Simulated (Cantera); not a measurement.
A closed system holds: 1 mol CHF3, 0.65 mol HCl, 0.31 mol H2, equilibrated at 3475 K and 0.100 bar.

These are equilibrium values from Cantera (NASA tables, ideal gas, pure condensed phases), not measurements of a reactor. Candidate condensed phases: C, C6H6, C7H8, C8H18; 118 gas species. The tables' values for CCl are old estimates; treat these amounts as uncertain. Kinetics and transport are ignored.

Base state: HF 0.433, F 0.220, Cl 0.145, H 0.0796, C3 0.0498, CF 0.0350, C 0.0147, C2 0.00939 (mole fractions); condensed: gas only.

Q: What changes in the equilibrium state with this change: temperature from 3475 K to 3100 K?

A: 
```json
[
 {"species": "HF", "before": "0.433", "after": "0.595"},
 {"species": "F", "before": "0.220", "after": "0.170"},
 {"species": "Cl", "before": "0.145", "after": "0.169"},
 {"species": "H", "before": "0.0796", "after": "0.0116"},
 {"species": "C", "before": "0.0147", "after": "0.00127"},
 {"species": "C3", "before": "0.0498", "after": "0.00874"},
 {"species": "CF2", "before": "0.00228", "after": "0.0109"},
 {"species": "CF", "before": "0.0350", "after": "0.0241"},
 {"species": "CH", "before": "4.82e-5", "after": "2.67e-6"},
 {"species": "CF3", "before": "1.03e-6", "after": "1.74e-5"},
 {"species": "C2", "before": "0.00939", "after": "0.000906"},
 {"species": "C(graphite), mol", "before": "0", "after": "0.756"}
]
```

Q: What changes in the equilibrium state with this change: temperature from 3475 K to 2950 K?

A: 
| species | before | after |
|---|---|---|
| HF | 0.433 | 0.620 |
| Cl | 0.145 | 0.175 |
| F | 0.220 | 0.157 |
| H | 0.0796 | 0.00406 |
| C | 0.0147 | 0.000312 |
| C3 | 0.0498 | 0.00181 |
| CF2 | 0.00228 | 0.0192 |
| CF | 0.0350 | 0.0164 |
| CH | 4.82e-5 | 4.58e-7 |
| C4 | 0.000325 | 5.30e-6 |
| CF3 | 1.03e-6 | 5.81e-5 |
| C2 | 0.00939 | 0.000182 |
| C2H | 0.00174 | 3.48e-5 |
| C(graphite), mol | 0 | 0.848 |

Q: What changes in the equilibrium state with this change: H2 from 0.31 to 1.6 mol?

A: 
```tsv
species	before	after
HF	0.433	0.432
H	0.0796	0.297
Cl	0.145	0.0947
F	0.220	0.0590
H2	0.00204	0.0284
CF	0.0350	0.00847
HCl	0.00557	0.0136
C3	0.0498	0.0369
C	0.0147	0.0133
CF2	0.00228	0.000148
C2H2 (acetylene)	0.000145	0.00165
C2H2 (vinylidene)	1.17e-6	1.33e-5
```
